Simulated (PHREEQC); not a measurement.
Part of a PHREEQC output (ion-association model, phreeqc.dat) (species under 1e-09 mol/kgw left out):

```
Initial solution 1.

-----------------------------Solution composition------------------------------

	Elements           Molality       Moles

	Ca                2.200e-04   2.200e-04
	F                 6.200e-04   6.200e-04
	Na                6.200e-04   6.200e-04
	S(6)              2.200e-04   2.200e-04

----------------------------Description of solution----------------------------

                                       pH  =   7.133      Charge balance
                                       pe  =   4.000
    Specific Conductance (µS/cm,  25°C)  = 119
                        Density (g/cm³)  =   0.99710
                               Volume (L)  =   1.00296
                        Activity of water  =   1.000
                 Ionic strength (mol/kgw)  =   1.476e-03
                       Mass of water (kg)  =   1.000e+00
                 Total alkalinity (eq/kg)  =   4.121e-20
                       Temperature (°C)  =  25.00
                  Electrical balance (eq)  =  -2.006e-18
 Percent error, 100*(Cat-|An|)/(Cat+|An|)  =  -0.00
                               Iterations  =   4
                                  Total H  = 1.110124e+02
                                  Total O  = 5.550710e+01

----------------------------Distribution of species----------------------------

                                               Log       Log       Log    mole V
   Species          Molality    Activity  Molality  Activity     Gamma  cm³/mol

   OH-             1.434e-07   1.373e-07    -6.843    -6.862    -0.019     -4.10
   H+              7.674e-08   7.370e-08    -7.115    -7.133    -0.018      0.00
   H2O             5.551e+01   1.000e+00     1.744    -0.000     0.000     18.07
Ca            2.200e-04
   Ca+2            2.142e-04   1.809e-04    -3.669    -3.743    -0.073    -18.12
   CaSO4           5.796e-06   5.798e-06    -5.237    -5.237     0.000      7.50
F             6.200e-04
   F-              6.197e-04   5.935e-04    -3.208    -3.227    -0.019     -1.31
   NaF             2.026e-07   2.027e-07    -6.693    -6.693     0.000      7.26
   HF              6.558e-08   6.560e-08    -7.183    -7.183     0.000     12.50
Na            6.200e-04
   Na+             6.192e-04   5.934e-04    -3.208    -3.227    -0.019     -1.47
   NaSO4-          5.592e-07   5.361e-07    -6.252    -6.271    -0.018     13.79
   NaF             2.026e-07   2.027e-07    -6.693    -6.693     0.000      7.26
S(6)          2.200e-04
   SO4-2           2.136e-04   1.803e-04    -3.670    -3.744    -0.074     14.54
   CaSO4           5.796e-06   5.798e-06    -5.237    -5.237     0.000      7.50
   NaSO4-          5.592e-07   5.361e-07    -6.252    -6.271    -0.018     13.79
   HSO4-           1.348e-09   1.292e-09    -8.870    -8.889    -0.019     40.28

------------------------------Saturation indices-------------------------------

  Phase               SI** log IAP   log K(298 K,   1 atm)

  Fluorite          0.40    -10.20  -10.60  CaF2
  Gypsum           -2.91     -7.49   -4.58  CaSO4:2H2O
  H2(g)           -22.31    -25.42   -3.10  H2
  H2O(g)           -1.50     -0.00    1.50  H2O
  O2(g)           -38.66    -41.55   -2.89  O2

**For a gas, SI = log10(fugacity). Fugacity = pressure * phi / 1 atm.
  For ideal gases, phi = 1.
```

Question: What share of the Ca does its main species hold, and what mean charge does dissolved Ca carry?

Answer: Ca+2 holds 97 % of the Ca; over all its species the charge per Ca is 1.95.

This is a speciation only: nothing precipitates in the calculation. Examples of supersaturated solids here: Fluorite. Others may be too. Rows of some solids may be left out of the saturation table. The pe isn't typed and stays at its default of 4, so the indices of metals, sulfur and redox gases mean little.
